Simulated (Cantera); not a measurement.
Standard-state values (1 bar) from the NASA 1993 polynomials, evaluated with Cantera. Values are per mole of reaction as written; species without (g) are pure solids or liquids, kept so even where they would boil at 1 bar.

Problem. Between 373 and 973 K, where is each reaction favourable under standard conditions?
- 2 Li + H2O2(g) = Li2O + H2O(g)

Solution. 
- 2 Li + H2O2(g) = Li2O + H2O(g): ΔG° is -680 kJ at 373 K and -632 kJ at 973 K; it stays negative (K > 1). ΔH° is -711 kJ and ΔS° -81 J/K at 973 K.
